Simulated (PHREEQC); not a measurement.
Dissolve 9.7 mmol/kgw HF, 0.11 mmol/kgw CsF and 1.8 mmol/kgw H4SiO4 at 20 °C. Closed to the air; pH follows from the charge balance.

Model: ion-association model, wateq4f.dat, run in PHREEQC.

Task: Give the saturation index SI = log(IAP/K) of Quartz (SiO2), SiO2(a) (SiO2), Chalcedony (SiO2), before anything precipitates. Which could form?

Result: Quartz +0.80; SiO2(a) -0.50; Chalcedony +0.36. Supersaturated: Quartz, Chalcedony. (pH 2.56.)

SiF6-2 is the database's only silicon fluoride.

A positive SI says that a solid can form, not how fast.
